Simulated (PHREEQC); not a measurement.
TMAH is added in steps, without added water, to 1 kg of water holding 0.096 mol HF, 0.00028 mol NaF and 0.00091 mol H2SiF6, at 20 °C. Oxygen is held at 0.21 atm. No CO2 enters from the air. The run lets SiO2(a) precipitate or redissolve, and no other solid.

Base run: PHREEQC, ion-association model, phreeqc.dat. Each further column changes one thing. The table gives pH.

```json
[
 {"TMAH added (mol)": "0", "base": "2.01", "H2SiF6 replaced by KHF2 at the same molality": "?", "0.0062 mol/kgw LiOH added": "2.15", "temperature from 20 to 85 °C": "2.24", "no solid may form": "2.01"},
 {"TMAH added (mol)": "0.01375", "base": "2.33", "H2SiF6 replaced by KHF2 at the same molality": "2.39", "0.0062 mol/kgw LiOH added": "?", "temperature from 20 to 85 °C": "2.76", "no solid may form": "2.33"},
 {"TMAH added (mol)": "0.0275", "base": "2.63", "H2SiF6 replaced by KHF2 at the same molality": "2.68", "0.0062 mol/kgw LiOH added": "2.76", "temperature from 20 to 85 °C": "?", "no solid may form": "2.63"},
 {"TMAH added (mol)": "0.03438", "base": "2.77", "H2SiF6 replaced by KHF2 at the same molality": "?", "0.0062 mol/kgw LiOH added": "?", "temperature from 20 to 85 °C": "3.28", "no solid may form": "2.77"},
 {"TMAH added (mol)": "0.04813", "base": "3.03", "H2SiF6 replaced by KHF2 at the same molality": "3.07", "0.0062 mol/kgw LiOH added": "3.15", "temperature from 20 to 85 °C": "3.56", "no solid may form": "3.03"},
 {"TMAH added (mol)": "0.06187", "base": "3.30", "H2SiF6 replaced by KHF2 at the same molality": "3.34", "0.0062 mol/kgw LiOH added": "3.44", "temperature from 20 to 85 °C": "3.84", "no solid may form": "3.30"},
 {"TMAH added (mol)": "0.07562", "base": "3.63", "H2SiF6 replaced by KHF2 at the same molality": "3.66", "0.0062 mol/kgw LiOH added": "3.81", "temperature from 20 to 85 °C": "4.17", "no solid may form": "3.63"},
 {"TMAH added (mol)": "0.0825", "base": "3.84", "H2SiF6 replaced by KHF2 at the same molality": "?", "0.0062 mol/kgw LiOH added": "4.11", "temperature from 20 to 85 °C": "4.39", "no solid may form": "3.84"},
 {"TMAH added (mol)": "0.09625", "base": "4.92", "H2SiF6 replaced by KHF2 at the same molality": "?", "0.0062 mol/kgw LiOH added": "10.43", "temperature from 20 to 85 °C": "5.30", "no solid may form": "4.92"},
 {"TMAH added (mol)": "0.11", "base": "11.92", "H2SiF6 replaced by KHF2 at the same molality": "12.16", "0.0062 mol/kgw LiOH added": "12.18", "temperature from 20 to 85 °C": "10.24", "no solid may form": "11.92"}
]
```

**Question.** Fill in the missing entries.

**Answer.** 
- 0, H2SiF6 replaced by KHF2 at the same molality: 2.07
- 0.01375, 0.0062 mol/kgw LiOH added: 2.47
- 0.0275, temperature from 20 to 85 °C: 3.13
- 0.03438, H2SiF6 replaced by KHF2 at the same molality: 2.81
- 0.03438, 0.0062 mol/kgw LiOH added: 2.89
- 0.0825, H2SiF6 replaced by KHF2 at the same molality: 3.88
- 0.09625, H2SiF6 replaced by KHF2 at the same molality: 5.32

(CH3)4N+ isn't in the database: it is added as a free cation with an ion size of 4 Å. SiF6-2 is the database's only silicon fluoride. Away from 25 °C the constants follow the database's enthalpies or fits; those with neither stay at their 25 °C values.
